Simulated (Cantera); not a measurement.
# Metals in furnace atmospheres: Cu + O2 + N2

Input: 1 mol Cu, 0.3 mol O2, 110 mol N2.

Cantera equilibrium calculation (NASA polynomials, part measured and part estimated; ideal gas, pure solids and liquids). Candidate condensed phases: Cu, CuO, Cu2O; 12 gas species. Each liquid is taken as pure. Mutual solubility and eutectic melting of coexisting phases are not modelled. Rates play no part.

Stable condensed phases:

```
T in °C \ P in Pa
              10      82     670    5500   45000  370000 3000000
   1652        A       A       A       A       B       C       D
   1552        A       A       A       A       B       C       D
   1452        A       A       A       B       B       C       D
   1352        A       A       B       B       C       D       D
   1252        A       A       B       B       D       D       D
   1152        A       B       B       D       D       D       D
   1052        B       C       D       D       D       D       D
    952        C       D       D       D       D       D       D
    852        D       D       D       D       D       D       E
    752        D       D       D       D       D       E       E
    652        D       D       D       E       E       E       E
```

A: gas only; B: Cu; C: Cu + Cu2O; D: Cu2O; E: CuO + Cu2O.
